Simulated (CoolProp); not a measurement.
R1234yf at 298.15 K and 1.06 MPa flows at 0.52 m/s in a round tube of 2 mm bore and 45 µm roughness, fully developed (64/Re and Nu = 3.66 if laminar; Colebrook and Gnielinski if turbulent). Each further row changes one setting.

Model: reference Helmholtz-energy equation of state, Lemmon 2022, in CoolProp.

```
case               Reynolds number  Darcy friction factor  pressure drop (Pa/m)  heat-transfer coefficient (W/(m² K))  mass flow (kg/h)
-----------------  ---------------  ---------------------  --------------------  ------------------------------------  ----------------
as stated                     7760                 0.0552                  4090                                  2130              6.44
velocity 1.04 m/s            15500                 0.0532                 15700                                  4450              12.9
diameter 4 mm                15500                 0.0428                  1580                                  1900              25.7
```

Viscosity comes from a separate model (Bell 2016), an estimate that may be off by 10 % or more. Thermal conductivity comes from a separate model (Perkins 2011).
